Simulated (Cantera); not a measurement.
Input: 1 mol SiH2Cl2, a varied amount of C2H4, 75 mol H2, at 12.0 mbar.

Points: T (K) = 1723, 1773, 1823, 1873, 1923, 1973, 2023, 2073, 2123, 2173, 2223, 2273; n(C2H4) (mol) = 0.14, 0.25, 0.36, 0.46, 0.57, 0.68, 0.79, 0.9, 1, 1.1, 1.2, 1.3.

Cantera's Mixture.equilibrate('TP', solver="vcs", rtol=1e-11, max_steps=5000) on the NASA tables stopped like this:

```
ERROR: FAILURE its = 5001!

*******************************************************************************
CanteraError thrown by MultiPhase::equilibrate:
VCS solver failed. Return code: -1
*******************************************************************************
```

What got this run through?

Several could match; the one computed here: The failure is numerical, not chemical. The same input converged with solver="gibbs", rtol=1e-10, max_steps=50000, and the result passed a check of the equilibrium conditions:
```
   1723       0.14  Si(L) + SiC(b)
   1723       0.25  Si(L) + SiC(b)
   1723       0.36  Si(L) + SiC(b)
   1723       0.46  SiC(b)
   1723       0.57  C(gr) + SiC(b)
   1723       0.68  C(gr) + SiC(b)
   1723       0.79  C(gr) + SiC(b)
   1723        0.9  C(gr) + SiC(b)
   1723          1  C(gr) + SiC(b)
   1723        1.1  C(gr) + SiC(b)
   1723        1.2  C(gr) + SiC(b)
   1723        1.3  C(gr) + SiC(b)
   1773       0.14  Si(L) + SiC(b)
   1773       0.25  Si(L) + SiC(b)
   1773       0.36  Si(L) + SiC(b)
   1773       0.46  SiC(b)
   1773       0.57  C(gr) + SiC(b)
   1773       0.68  C(gr) + SiC(b)
   1773       0.79  C(gr) + SiC(b)
   1773        0.9  C(gr) + SiC(b)
   1773          1  C(gr) + SiC(b)
   1773        1.1  C(gr) + SiC(b)
   1773        1.2  C(gr) + SiC(b)
   1773        1.3  C(gr) + SiC(b)
   1823       0.14  Si(L) + SiC(b)
   1823       0.25  Si(L) + SiC(b)
   1823       0.36  Si(L) + SiC(b)
   1823       0.46  SiC(b)
   1823       0.57  C(gr) + SiC(b)
   1823       0.68  C(gr) + SiC(b)
   1823       0.79  C(gr) + SiC(b)
   1823        0.9  C(gr) + SiC(b)
   1823          1  C(gr) + SiC(b)
   1823        1.1  C(gr) + SiC(b)
   1823        1.2  C(gr) + SiC(b)
   1823        1.3  C(gr) + SiC(b)
   1873       0.14  Si(L) + SiC(b)
   1873       0.25  Si(L) + SiC(b)
   1873       0.36  Si(L) + SiC(b)
   1873       0.46  SiC(b)
   1873       0.57  C(gr) + SiC(b)
   1873       0.68  C(gr) + SiC(b)
   1873       0.79  C(gr) + SiC(b)
   1873        0.9  C(gr) + SiC(b)
   1873          1  C(gr) + SiC(b)
   1873        1.1  C(gr) + SiC(b)
   1873        1.2  C(gr) + SiC(b)
   1873        1.3  C(gr) + SiC(b)
   1923       0.14  Si(L) + SiC(b)
   1923       0.25  Si(L) + SiC(b)
   1923       0.36  Si(L) + SiC(b)
   1923       0.46  SiC(b)
   1923       0.57  C(gr) + SiC(b)
   1923       0.68  C(gr) + SiC(b)
   1923       0.79  C(gr) + SiC(b)
   1923        0.9  C(gr) + SiC(b)
   1923          1  C(gr) + SiC(b)
   1923        1.1  C(gr) + SiC(b)
   1923        1.2  C(gr) + SiC(b)
   1923        1.3  C(gr) + SiC(b)
   1973       0.14  Si(L) + SiC(b)
   1973       0.25  Si(L) + SiC(b)
   1973       0.36  SiC(b)
   1973       0.46  SiC(b)
   1973       0.57  C(gr) + SiC(b)
   1973       0.68  C(gr) + SiC(b)
   1973       0.79  C(gr) + SiC(b)
   1973        0.9  C(gr) + SiC(b)
   1973          1  C(gr) + SiC(b)
   1973        1.1  C(gr) + SiC(b)
   1973        1.2  C(gr) + SiC(b)
   1973        1.3  C(gr) + SiC(b)
   2023       0.14  Si(L) + SiC(b)
   2023       0.25  SiC(b)
   2023       0.36  SiC(b)
   2023       0.46  SiC(b)
   2023       0.57  C(gr) + SiC(b)
   2023       0.68  C(gr) + SiC(b)
   2023       0.79  C(gr) + SiC(b)
   2023        0.9  C(gr) + SiC(b)
   2023          1  C(gr) + SiC(b)
   2023        1.1  C(gr) + SiC(b)
   2023        1.2  C(gr) + SiC(b)
   2023        1.3  C(gr) + SiC(b)
   2073       0.14  SiC(b)
   2073       0.25  SiC(b)
   2073       0.36  SiC(b)
   2073       0.46  SiC(b)
   2073       0.57  C(gr) + SiC(b)
   2073       0.68  C(gr) + SiC(b)
   2073       0.79  C(gr) + SiC(b)
   2073        0.9  C(gr) + SiC(b)
   2073          1  C(gr) + SiC(b)
   2073        1.1  C(gr) + SiC(b)
   2073        1.2  C(gr) + SiC(b)
   2073        1.3  C(gr) + SiC(b)
   2123       0.14  SiC(b)
   2123       0.25  SiC(b)
   2123       0.36  SiC(b)
   2123       0.46  SiC(b)
   2123       0.57  C(gr) + SiC(b)
   2123       0.68  C(gr) + SiC(b)
   2123       0.79  C(gr) + SiC(b)
   2123        0.9  C(gr) + SiC(b)
   2123          1  C(gr) + SiC(b)
   2123        1.1  C(gr) + SiC(b)
   2123        1.2  C(gr) + SiC(b)
   2123        1.3  C(gr) + SiC(b)
   2173       0.14  SiC(b)
   2173       0.25  SiC(b)
   2173       0.36  SiC(b)
   2173       0.46  SiC(b)
   2173       0.57  C(gr) + SiC(b)
   2173       0.68  C(gr) + SiC(b)
   2173       0.79  C(gr) + SiC(b)
   2173        0.9  C(gr) + SiC(b)
   2173          1  C(gr) + SiC(b)
   2173        1.1  C(gr) + SiC(b)
   2173        1.2  C(gr) + SiC(b)
   2173        1.3  C(gr) + SiC(b)
   2223       0.14  SiC(b)
   2223       0.25  SiC(b)
   2223       0.36  SiC(b)
   2223       0.46  SiC(b)
   2223       0.57  C(gr) + SiC(b)
   2223       0.68  C(gr) + SiC(b)
   2223       0.79  C(gr) + SiC(b)
   2223        0.9  C(gr) + SiC(b)
   2223          1  C(gr) + SiC(b)
   2223        1.1  C(gr) + SiC(b)
   2223        1.2  C(gr) + SiC(b)
   2223        1.3  C(gr) + SiC(b)
   2273       0.14  gas only
   2273       0.25  gas only
   2273       0.36  SiC(b)
   2273       0.46  C(gr) + SiC(b)
   2273       0.57  C(gr) + SiC(b)
   2273       0.68  C(gr) + SiC(b)
   2273       0.79  C(gr) + SiC(b)
   2273        0.9  C(gr) + SiC(b)
   2273          1  C(gr) + SiC(b)
   2273        1.1  C(gr) + SiC(b)
   2273        1.2  C(gr) + SiC(b)
   2273        1.3  C(gr) + SiC(b)
```

The gas is ideal and each condensed phase is pure. Mutual solubility and eutectic melting of coexisting phases are not modelled. The tables' values for SiCl3 are old estimates.
